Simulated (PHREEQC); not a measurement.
Model water analysis in mg/kgw, 57 °C, pH 6.53, pe 8.7:

| constituent | mg/kgw |
|---|---|
| Na | 2210 |
| K | 14.3 |
| Ca | 0.999 |
| Mg | 168 |
| Cl | 3130 |
| S(6) as SO4 | 998 |
| Alkalinity as HCO3 | 1.43 |
| Pb | 3.37 |
| Si as SiO2 | 90.1 |
| Cd | 2.03 |
| Sr | 105 |

Cl is adjusted to close the charge balance.
Valence states are taken as typed.

Model: ion-association model, phreeqc.dat, run in PHREEQC.

* **ionic strength**: 0.120 mol/kgw
* **specific conductance**: 19600 µS/cm
* **density**: 0.990 g/cm³

| species | molality | activity | log γ |
|---|---|---|---|
| Na+ | 0.0948 | 0.0723 | -0.118 |
| Cl- | 0.0920 | 0.0682 | -0.130 |
| SO4-2 | 0.00689 | 0.00228 | -0.481 |
| Mg+2 | 0.00493 | 0.00181 | -0.435 |
| MgSO4 | 0.00198 | 0.00203 | 0.012 |
| H4SiO4 | 0.00150 | 0.00154 | 0.012 |
| NaSO4- | 0.00129 | 0.000991 | -0.116 |
| Sr+2 | 0.000987 | 0.000348 | -0.453 |
| K+ | 0.000357 | 0.000263 | -0.132 |
| SrSO4 | 0.000211 | 0.000217 | 0.012 |
| Ca+2 | 2.13e-5 | 7.44e-6 | -0.456 |
| HCO3- | 1.89e-5 | 1.45e-5 | -0.116 |
| CdCl+ | 1.09e-5 | 8.24e-6 | -0.120 |
| PbCl+ | 9.79e-6 | 7.43e-6 | -0.120 |
| KSO4- | 9.10e-6 | 6.97e-6 | -0.116 |
| CO2 | 8.09e-6 | 8.32e-6 | 0.012 |

No solid was allowed to form. The solution is supersaturated, for example in Celestite, Quartz (slow to form), so a real one may precipitate; this is no full list. Complexes and solids missing from the database can't appear. Constants without temperature data keep their 25 °C values here.
